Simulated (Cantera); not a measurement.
Input: 1 mol Si3N4, a varied amount of C, 0.14 mol H2, held at 28000 Pa.

Equilibrium computed with Cantera from the NASA thermochemical tables; the gas is ideal and each condensed phase is pure. Candidate condensed phases: C, C6H6, C7H8, C8H18, Si, SiC, Si3N4; 105 gas species. Mutual solubility and eutectic melting of coexisting phases are not modelled. The numbers say what is thermodynamically allowed, not how fast it happens.

Stable condensed phases, one row left out:

```
T in K \ n(C) in mol
          0.01 0.014 0.021 0.029 0.042  0.06 0.085  0.12  0.17  0.24  0.35   0.5  0.71
   1923      A     A     A     A     A     B     B     B     B     B     B     B     B
   1873      A     A     A     B     B     B     B     B     B     B     B     B     B
   1823      B     B     B     B     B     B     B     B     B     B     B     B     B
   1773      B     B     B     B     B     B     B     B     B     B     B     B     B
   1723      B     B     B     B     B     B     B     B     B     B     B     B     B
   1673      B     B     B     B     B     B     B     B     B     B     B     B     B
   1623      B     B     B     B     B     B     B     B     B     B     B     B     B
   1523      B     B     B     B     B     B     B     B     C     C     C     C     C
```

A: Si + SiC + Si3N4; B: SiC + Si3N4; C: C + SiC + Si3N4.

**Question.** Give the row for 1573 K.

**Answer.** 0.01: SiC + Si3N4; 0.014: SiC + Si3N4; 0.021: SiC + Si3N4; 0.029: SiC + Si3N4; 0.042: SiC + Si3N4; 0.06: SiC + Si3N4; 0.085: SiC + Si3N4; 0.12: SiC + Si3N4; 0.17: SiC + Si3N4; 0.24: SiC + Si3N4; 0.35: SiC + Si3N4; 0.5: SiC + Si3N4; 0.71: C + SiC + Si3N4.
